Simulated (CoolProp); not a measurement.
The fluid at 361.14 K and 0.918 MPa (stagnation) flows isentropically through a choked orifice. The same conditions are run with several fluids, on thermodynamics alone (safety and materials aside).

The numbers come from the reference Helmholtz-energy equation of state of each fluid (R1234ze(E): Thol 2016; R142b: Lemmon 2006; R143a: Lemmon and Jacobsen 2000; nitrous oxide: Lemmon 2006; propylene: Lemmon 2013) in CoolProp.

```csv
fluid,throat to inlet pressure ratio,mass flux (kg/(m² s)),throat temperature (K)
R1234ze(E),0.600,___,___
R142b,0.598,3490,341.6
R143a,___,___,341.3
nitrous oxide,___,___,318.6
propylene,0.584,2240,337.6
```

Problem. Complete the blanks.

Solution. 
- R1234ze(E), mass flux (kg/(m² s)): 3670
- R1234ze(E), throat temperature (K): 344.8
- R143a, throat to inlet pressure ratio: 0.590
- R143a, mass flux (kg/(m² s)): 3150
- nitrous oxide, throat to inlet pressure ratio: 0.552
- nitrous oxide, mass flux (kg/(m² s)): 2350
